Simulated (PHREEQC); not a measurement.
A made-up water analysis in mg/kgw, 25 °C, pH 2.05, pe 9.9:

| constituent | mg/kgw |
|---|---|
| Na | 150 |
| K | 228 |
| Ca | 80.6 |
| Mg | 5.1 |
| Cl | 177 |
| S(6) as SO4 | 1430 |
| Br | 5.41 |
| Li | 0.0285 |
| Al | 1.08 |

Valence states are taken as typed.

The numbers come from PHREEQC with the ion-association model, wateq4f.dat.

Give the saturation index SI = log(IAP/K) of Epsomite (MgSO4:7H2O), Gypsum (CaSO4:2H2O), Mirabilite (Na2SO4:10H2O), before anything precipitates. Which could form?

Epsomite -4.36; Gypsum -0.92; Mirabilite -5.77. All of them are undersaturated. (pH 2.05.)

A positive SI says that a solid can form, not how fast.
